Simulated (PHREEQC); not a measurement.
NaOH is added in steps, without added water, to 1 kg of water holding 0.0015 mol Fe2(SO4)3, 0.006 mol MgCl2 and 0.0075 mol SrBr2, at 20 °C. Oxygen is held at 0.21 atm. The system is closed to CO2. Precipitation was switched off in this run.

Base run: PHREEQC, ion-association model, wateq4f.dat. Each further column changes one thing. The table gives Fe(OH)2+ (mol/kgw).

```
NaOH added (mol)      base  all activity coefficients set to 1  Debye-Hückel limiting law  metal-ligand complexes left out
----------------  --------  ----------------------------------  -------------------------  -------------------------------
0                 0.000118                            0.000192                    9.05e-5                         0.000112
0.000975          0.000202                            0.000361                   0.000146                         0.000163
0.002275          0.000417                            0.000757                   0.000287                         0.000305
0.00325           0.000724                             0.00118                   0.000517                         0.000566
0.004225           0.00128                             0.00171                    0.00106                          0.00116
0.005525           0.00248                             0.00259                    0.00242                          0.00247
0.0065             0.00249                             0.00249                    0.00248                          0.00249
0.007475           0.00154                             0.00153                    0.00154                          0.00154
0.008775          0.000390                            0.000355                   0.000403                         0.000391
0.00975            6.05e-5                             4.33e-5                    6.74e-5                          6.15e-5
0.01073            1.02e-5                             7.07e-6                    1.15e-5                          1.04e-5
0.01202            1.63e-7                             1.52e-7                    1.64e-7                          1.74e-7
0.013              7.96e-9                             9.29e-9                    7.31e-9                          8.79e-9
```

In at least one series the solution becomes supersaturated in solids that the run did not let form, among them Celestite, Brucite, Fe(OH)3(a), Jarosite-Na.
